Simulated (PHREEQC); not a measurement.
# Reverse-osmosis permeate

Synthetic water in mg/L, 20 °C, pH 5.82, pe -1.5: Na 2.58; K 0.0246; Ca 0.676; Mg 2.54; Cl 6.56; S(6) as SO4 5.38; Alkalinity as HCO3 3.24; Sr 0.0652; Fe(2) 0.354; B 0.000982; Ba 1.4; Si as SiO2 0.167; Mn(2) 0.00754.

Valence states are taken as typed.

Model: ion-association model, wateq4f.dat, run in PHREEQC.

The ionic strength is 0.000561 mol/kgw and the charge-balance error comes out as 5.5 %.

```json
[
 {"species": "CO2", "molality": "0.000194", "activity": "0.000194", "log γ": "0.000"},
 {"species": "Cl-", "molality": "0.000185", "activity": "0.000180", "log γ": "-0.012"},
 {"species": "Na+", "molality": "0.000112", "activity": "0.000109", "log γ": "-0.012"},
 {"species": "Mg+2", "molality": "0.000103", "activity": "9.31e-5", "log γ": "-0.046"},
 {"species": "SO4-2", "molality": "5.46e-5", "activity": "4.91e-5", "log γ": "-0.046"},
 {"species": "HCO3-", "molality": "5.45e-5", "activity": "5.31e-5", "log γ": "-0.011"},
 {"species": "Ca+2", "molality": "1.67e-5", "activity": "1.50e-5", "log γ": "-0.046"},
 {"species": "Ba+2", "molality": "9.97e-6", "activity": "8.96e-6", "log γ": "-0.046"},
 {"species": "Fe+2", "molality": "6.26e-6", "activity": "5.63e-6", "log γ": "-0.046"},
 {"species": "H4SiO4", "molality": "2.78e-6", "activity": "2.78e-6", "log γ": "0.000"},
 {"species": "H+", "molality": "1.55e-6", "activity": "1.51e-6", "log γ": "-0.011"},
 {"species": "MgSO4", "molality": "9.40e-7", "activity": "9.40e-7", "log γ": "0.000"},
 {"species": "Sr+2", "molality": "7.38e-7", "activity": "6.64e-7", "log γ": "-0.046"},
 {"species": "K+", "molality": "6.29e-7", "activity": "6.12e-7", "log γ": "-0.012"},
 {"species": "BaSO4", "molality": "2.21e-7", "activity": "2.21e-7", "log γ": "0.000"},
 {"species": "CaSO4", "molality": "1.40e-7", "activity": "1.40e-7", "log γ": "0.000"}
]
```

Precipitation was switched off in this run. Saturation is exceeded, for instance for Barite; the values hold only as long as no solid forms. Species that the database lacks are ignored.
